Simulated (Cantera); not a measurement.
A perfectly stirred reactor is fed with C2H6 : O2 : N2 = 1 : 3.54 : 13.3 (molar parts), equivalence ratio 0.99, at 10.0 bar; it is adiabatic with a 400 K inlet, and is followed from long to short residence time, starting on the burning branch (τ in s: 0.4, 0.16, 0.068, 0.028, 0.012, 0.0048, 0.002, 0.00082, 0.00034, 0.00014, 5.8e-05).

Model: GRI-Mech 3.0 (53 species, 325 reactions), integrated in Cantera.

One state of this run: T (K) = 2355; x C2H6 = 1.16e-7; x O2 = 0.00563; x H2O2 = 2.00e-7; x CO = 0.00783; x NO = 0.00164; x H2O = 0.159; x H2 = 0.00214. x: mole fraction; the columns are a selection and need not sum to one.

Question: Which value of τ (s) does it belong to?
A) 0.00014
B) 0.028
C) 0.40
D) 0.00034

Answer: B, 0.028
